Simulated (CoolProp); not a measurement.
R1123 at 298.15 K and 3.16 MPa is throttled through a valve to 1.36 MPa with no heat exchange. Each further row changes one setting.

The numbers come from the reference Helmholtz-energy equation of state, Akasaka 2020 in CoolProp.

```tsv
case	temperature change (K)	final phase	final density (kg/m³)
as stated	(withheld)	two-phase, vapour fraction 0.163	292
outlet pressure 0.408 MPa	(withheld)	two-phase, vapour fraction 0.400	44.7
outlet pressure 1.77 MPa	(withheld)	(withheld)	(withheld)
```

What belongs in the gaps?


- as stated, temperature change (K): -17.1
- outlet pressure 0.408 MPa, temperature change (K): -54.6
- outlet pressure 1.77 MPa, temperature change (K): -7.2
- outlet pressure 1.77 MPa, final phase: two-phase, vapour fraction 0.074
- outlet pressure 1.77 MPa, final density (kg/m³): 559
